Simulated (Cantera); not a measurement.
An adiabatic, constant-pressure homogeneous reactor starts with C2H4 : O2 : N2 = 1 : 3.45 : 30.3 (molar parts), equivalence ratio 0.87, at 1175 K and 760 Torr. Integrator tolerance rtol = 1e-08.

Detailed kinetics in Cantera: GRI-Mech 3.0 (53 species, 325 reactions). GRI-Mech 3.0 was tuned for natural gas; its chemistry of ethylene as a main component is partial and can be far from experiment.

Task: What does this change do: pressure from 760 Torr to 7500 Torr?

Result: 
| quantity | before | after |
|---|---|---|
| time of steepest temperature rise | 0.942 ms | 2.66 ms |
| temperature at 10.0 s | 2160 K | 2176 K |
| equilibrium temperature | 2160 K | 2176 K |
| x(C2H4) at 10.0 s | <1e-12 (gas-phase equilibrium <1e-12) | <1e-12 (gas-phase equilibrium <1e-12) |
| x(O2) at 10.0 s | 0.0123 (gas-phase equilibrium 0.0123) | 0.0117 (gas-phase equilibrium 0.0117) |
| x(CH3) at 10.0 s | <1e-12 (gas-phase equilibrium <1e-12) | <1e-12 (gas-phase equilibrium <1e-12) |
| x(H) at 10.0 s | 9.45e-5 (gas-phase equilibrium 9.45e-5) | 2.00e-5 (gas-phase equilibrium 2.00e-5) |
| x(CH4) at 10.0 s | <1e-12 (gas-phase equilibrium <1e-12) | <1e-12 (gas-phase equilibrium <1e-12) |
| x(NO) at 10.0 s | 0.00294 (gas-phase equilibrium 0.00294) | 0.00297 (gas-phase equilibrium 0.00297) |
| x(CO2) at 10.0 s | 0.0552 (gas-phase equilibrium 0.0552) | 0.0567 (gas-phase equilibrium 0.0567) |

Task: What does this change do: initial temperature 1175 to 1575 K?

Result: 
```tsv
quantity	before	after
time of steepest temperature rise	0.942 ms	44.2 µs
temperature at 10.0 s	2160 K	2438 K
equilibrium temperature	2160 K	2438 K
x(C2H4) at 10.0 s	<1e-12 (gas-phase equilibrium <1e-12)	<1e-12 (gas-phase equilibrium <1e-12)
x(O2) at 10.0 s	0.0123 (gas-phase equilibrium 0.0123)	0.0145 (gas-phase equilibrium 0.0145)
x(CH3) at 10.0 s	<1e-12 (gas-phase equilibrium <1e-12)	<1e-12 (gas-phase equilibrium <1e-12)
x(H) at 10.0 s	9.45e-5 (gas-phase equilibrium 9.45e-5)	0.000830 (gas-phase equilibrium 0.000830)
x(CH4) at 10.0 s	<1e-12 (gas-phase equilibrium <1e-12)	<1e-12 (gas-phase equilibrium <1e-12)
x(NO) at 10.0 s	0.00294 (gas-phase equilibrium 0.00294)	0.00568 (gas-phase equilibrium 0.00568)
x(CO2) at 10.0 s	0.0552 (gas-phase equilibrium 0.0552)	0.0469 (gas-phase equilibrium 0.0469)
```
